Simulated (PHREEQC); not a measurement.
Part of a PHREEQC output (ion-association model, phreeqc.dat) (species under 1e-09 mol/kgw left out):

```
Initial solution 1.

-----------------------------Solution composition------------------------------

	Elements           Molality       Moles

	K                 5.600e-03   5.600e-03
	S(6)              2.800e-03   2.800e-03
	Tma               9.900e-04   9.900e-04

----------------------------Description of solution----------------------------

                                       pH  =   9.350      Charge balance
                                       pe  =   4.000
    Specific Conductance (µS/cm,  90°C)  = 2603
                        Density (g/cm³)  =   0.96578
                               Volume (L)  =   1.03603
                        Activity of water  =   1.000
                 Ionic strength (mol/kgw)  =   9.063e-03
                       Mass of water (kg)  =   1.000e+00
                 Total alkalinity (eq/kg)  =   9.900e-04
                       Temperature (°C)  =  90.00
                  Electrical balance (eq)  =  -8.217e-13
 Percent error, 100*(Cat-|An|)/(Cat+|An|)  =  -0.00
                               Iterations  =   5
                                  Total H  = 1.110134e+02
                                  Total O  = 5.551841e+01

----------------------------Distribution of species----------------------------

                                               Log       Log       Log    mole V
   Species          Molality    Activity  Molality  Activity     Gamma  cm³/mol

   OH-             9.900e-04   8.823e-04    -3.004    -3.054    -0.050     -5.09
   H2O             5.551e+01   9.998e-01     1.744    -0.000     0.000     18.66
K             5.600e-03
   K+              5.437e-03   4.847e-03    -2.265    -2.315    -0.050     10.09
   KSO4-           1.633e-04   1.464e-04    -3.787    -3.835    -0.047     33.67
S(6)          2.800e-03
   SO4-2           2.637e-03   1.694e-03    -2.579    -2.771    -0.192     14.45
   KSO4-           1.633e-04   1.464e-04    -3.787    -3.835    -0.047     33.67
Tma           9.900e-04
   Tma+            9.900e-04   8.837e-04    -3.004    -3.054    -0.049     (0)

------------------------------Saturation indices-------------------------------

  Phase               SI** log IAP   log K(363 K,   1 atm)

  H2(g)           -26.97    -30.08   -3.12  H2
  H2O(g)           -0.16     -0.00    0.16  H2O
  O2(g)           -11.88    -14.99   -3.11  O2

**For a gas, SI = log10(fugacity). Fugacity = pressure * phi / 1 atm.
  For ideal gases, phi = 1.
```

Task: What share of the S does its main species hold, and what mean charge does dissolved S carry?

Result: SO4-2 holds 94 % of the S; over all its species the charge per S is -1.94.

This is a speciation only: nothing precipitates in the calculation. Complexes and solids missing from the database can't appear. (CH3)4N+ isn't in the database: it is added as a free cation with an ion size of 4 Å. Constants without temperature data keep their 25 °C values here. Rows of some solids may be left out of the saturation table. The pe isn't typed and stays at its default of 4, so the indices of metals, sulfur and redox gases mean little. The printed conductance leaves out ions that have no diffusion coefficient in the database. Solids whose constants lack an enthalpy keep their 25 °C log K in the table.
